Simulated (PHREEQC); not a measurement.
PHREEQC input (ion-association model, phreeqc.dat):

```
SOLUTION 1
  temp 25
  units mol/kgw
  pH 7 charge
  S(6) 0.14
  Zn 0.14
END
```

Output (species under 1e-08 mol/kgw left out):

```
Initial solution 1.

-----------------------------Solution composition------------------------------

	Elements           Molality       Moles

	S(6)              1.400e-01   1.400e-01
	Zn                1.400e-01   1.400e-01

----------------------------Description of solution----------------------------

                                       pH  =   5.517      Charge balance
                                       pe  =   4.000
    Specific Conductance (µS/cm,  25°C)  = 8947
                        Density (g/cm³)  =   1.01951
                               Volume (L)  =   1.00303
                        Activity of water  =   0.997
                 Ionic strength (mol/kgw)  =   2.755e-01
                       Mass of water (kg)  =   1.000e+00
                 Total alkalinity (eq/kg)  =  -2.324e-14
                       Temperature (°C)  =  25.00
                  Electrical balance (eq)  =   5.123e-10
 Percent error, 100*(Cat-|An|)/(Cat+|An|)  =   0.00
                               Iterations  =   7
                                  Total H  = 1.110125e+02
                                  Total O  = 5.606623e+01

----------------------------Distribution of species----------------------------

                                               Log       Log       Log    mole V
   Species          Molality    Activity  Molality  Activity     Gamma  cm³/mol

   H+              3.869e-06   3.039e-06    -5.412    -5.517    -0.105      0.00
   H2O             5.551e+01   9.968e-01     1.744    -0.001     0.000     18.07
S(6)          1.400e-01
   ZnSO4           5.159e-02   5.497e-02    -1.287    -1.260     0.028     21.71
   SO4-2           4.934e-02   1.280e-02    -1.307    -1.893    -0.586     16.37
   Zn(SO4)2-2      1.953e-02   5.717e-03    -1.709    -2.243    -0.534     -9.23
   HSO4-           5.141e-06   3.781e-06    -5.289    -5.422    -0.133     40.72
Zn            1.400e-01
   Zn+2            6.887e-02   1.832e-02    -1.162    -1.737    -0.575    -24.39
   ZnSO4           5.159e-02   5.497e-02    -1.287    -1.260     0.028     21.71
   Zn(SO4)2-2      1.953e-02   5.717e-03    -1.709    -2.243    -0.534     -9.23
   ZnOH+           8.959e-06   6.589e-06    -5.048    -5.181    -0.133     (0)
   Zn(OH)2         2.329e-08   2.481e-08    -7.633    -7.605     0.028     (0)

------------------------------Saturation indices-------------------------------

  Phase               SI** log IAP   log K(298 K,   1 atm)

  H2(g)           -19.08    -22.18   -3.10  H2
  H2O(g)           -1.50     -0.00    1.50  H2O
  O2(g)           -45.12    -48.01   -2.89  O2
  Zn(OH)2(e)       -2.21      9.29   11.50  Zn(OH)2

**For a gas, SI = log10(fugacity). Fugacity = pressure * phi / 1 atm.
  For ideal gases, phi = 1.
```

This is a speciation only: nothing precipitates in the calculation. Rows of some solids may be left out of the saturation table. The pe isn't typed and stays at its default of 4, so the indices of metals, sulfur and redox gases mean little. The printed conductance leaves out ions that have no diffusion coefficient in the database.
